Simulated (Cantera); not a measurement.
# Reactions in the system N-Nb-O

Cantera with NASA thermochemical tables; ideal gases at 1 bar, condensed phases pure. Values are per mole of reaction as written; species without (g) are pure solids or liquids, kept so even where they would boil at 1 bar. NbO: taken at fixed stoichiometry.

NbO + 2 NO(g) ⇌ N₂O(g) + NbO₂

| T (K) | ΔH° (kJ) | ΔS° (J/K) | ΔG° (kJ) | log10 K | condensed phases |
|---|---|---|---|---|---|
| 300 | -476.2 | -193.1 | -418.3 | 72.84 | NbO(s), NbO₂(s) |
| 798 | -472.3 | -186.8 | -323.2 | 21.16 | NbO(s), NbO₂(s) |
| 998 | -468.2 | -182.3 | -286.3 | 14.98 | NbO(s), NbO₂(s) |
| 1198 | -459.6 | -174.4 | -250.7 | 10.93 | NbO(s), NbO₂(s) |
| 1398 | -456.3 | -171.8 | -216.1 | 8.07 | NbO(s), NbO₂(s) |
| 1598 | -453.4 | -169.9 | -181.9 | 5.95 | NbO(s), NbO₂(s) |
| 1798 | -450.8 | -168.4 | -148.1 | 4.30 | NbO(s), NbO₂(s) |
| 1998 | -448.6 | -167.2 | -114.5 | 2.99 | NbO(s), NbO₂(s) |
| 2198 | -354.4 | -123.9 | -82.1 | 1.95 | NbO(s), NbO₂(l) |
| 2398 | -435.9 | -160.8 | -50.3 | 1.10 | NbO(l), NbO₂(l) |
| 2598 | -432.1 | -159.3 | -18.3 | 0.37 | NbO(l), NbO₂(l) |

Nb + NO(g) ⇌ NbO + N(g)

```
T (K)  ΔH° (kJ)  ΔS° (J/K)  ΔG° (kJ)  log10 K  condensed phases
-----  --------  ---------  --------  -------  ----------------
300       -38.2      -47.8     -23.9     4.16     Nb(s), NbO(s)
798       -33.3      -38.3      -2.7     0.18     Nb(s), NbO(s)
998       -31.3      -36.1       4.7    -0.25     Nb(s), NbO(s)
1198      -29.2      -34.1      11.7    -0.51     Nb(s), NbO(s)
1398      -27.0      -32.5      18.4    -0.69     Nb(s), NbO(s)
1598      -24.8      -31.0      24.7    -0.81     Nb(s), NbO(s)
1798      -22.5      -29.7      30.8    -0.89     Nb(s), NbO(s)
1998      -20.3      -28.5      36.6    -0.96     Nb(s), NbO(s)
2198      -18.0      -27.4      42.2    -1.00     Nb(s), NbO(s)
2398       69.4       12.1      40.3    -0.88     Nb(s), NbO(l)
2598       70.9       12.7      37.8    -0.76     Nb(s), NbO(l)
```

3 O(g) + 2 NbO ⇌ Nb₂O₅

```csv
T (K),ΔH° (kJ),ΔS° (J/K),ΔG° (kJ),log10 K,condensed phases
300,-1807.8,-438.0,-1676.4,291.88,"NbO(s), Nb₂O₅(s)"
798,-1808.1,-440.5,-1456.6,95.34,"NbO(s), Nb₂O₅(s)"
998,-1806.3,-438.5,-1368.7,71.63,"NbO(s), Nb₂O₅(s)"
1198,-1804.3,-436.7,-1281.2,55.86,"NbO(s), Nb₂O₅(s)"
1398,-1802.5,-435.3,-1194.0,44.61,"NbO(s), Nb₂O₅(s)"
1598,-1801.2,-434.4,-1107.0,36.18,"NbO(s), Nb₂O₅(s)"
1798,-1695.3,-375.0,-1020.9,29.66,"NbO(s), Nb₂O₅(l)"
1998,-1683.2,-368.7,-946.6,24.75,"NbO(s), Nb₂O₅(l)"
2198,-1671.8,-363.3,-873.4,20.76,"NbO(s), Nb₂O₅(l)"
2398,-1831.7,-435.8,-786.7,17.14,"NbO(l), Nb₂O₅(l)"
2598,-1820.8,-431.4,-700.0,14.07,"NbO(l), Nb₂O₅(l)"
```

NbO + O(g) ⇌ NbO₂

```json
[
 {"T (K)": "300", "ΔH° (kJ)": "-624.5", "ΔS° (J/K)": "-152.6", "ΔG° (kJ)": "-578.7", "log10 K": "100.76", "condensed phases": "NbO(s), NbO₂(s)"},
 {"T (K)": "798", "ΔH° (kJ)": "-623.5", "ΔS° (J/K)": "-151.7", "ΔG° (kJ)": "-502.5", "log10 K": "32.89", "condensed phases": "NbO(s), NbO₂(s)"},
 {"T (K)": "998", "ΔH° (kJ)": "-621.0", "ΔS° (J/K)": "-149.0", "ΔG° (kJ)": "-472.4", "log10 K": "24.72", "condensed phases": "NbO(s), NbO₂(s)"},
 {"T (K)": "1198", "ΔH° (kJ)": "-614.0", "ΔS° (J/K)": "-142.6", "ΔG° (kJ)": "-443.2", "log10 K": "19.33", "condensed phases": "NbO(s), NbO₂(s)"},
 {"T (K)": "1398", "ΔH° (kJ)": "-612.4", "ΔS° (J/K)": "-141.3", "ΔG° (kJ)": "-414.9", "log10 K": "15.50", "condensed phases": "NbO(s), NbO₂(s)"},
 {"T (K)": "1598", "ΔH° (kJ)": "-611.2", "ΔS° (J/K)": "-140.5", "ΔG° (kJ)": "-386.7", "log10 K": "12.64", "condensed phases": "NbO(s), NbO₂(s)"},
 {"T (K)": "1798", "ΔH° (kJ)": "-610.4", "ΔS° (J/K)": "-140.0", "ΔG° (kJ)": "-358.6", "log10 K": "10.42", "condensed phases": "NbO(s), NbO₂(s)"},
 {"T (K)": "1998", "ΔH° (kJ)": "-609.9", "ΔS° (J/K)": "-139.7", "ΔG° (kJ)": "-330.7", "log10 K": "8.64", "condensed phases": "NbO(s), NbO₂(s)"},
 {"T (K)": "2198", "ΔH° (kJ)": "-517.4", "ΔS° (J/K)": "-97.2", "ΔG° (kJ)": "-303.7", "log10 K": "7.22", "condensed phases": "NbO(s), NbO₂(l)"},
 {"T (K)": "2398", "ΔH° (kJ)": "-600.6", "ΔS° (J/K)": "-134.9", "ΔG° (kJ)": "-277.1", "log10 K": "6.04", "condensed phases": "NbO(l), NbO₂(l)"},
 {"T (K)": "2598", "ΔH° (kJ)": "-598.5", "ΔS° (J/K)": "-134.1", "ΔG° (kJ)": "-250.2", "log10 K": "5.03", "condensed phases": "NbO(l), NbO₂(l)"}
]
```
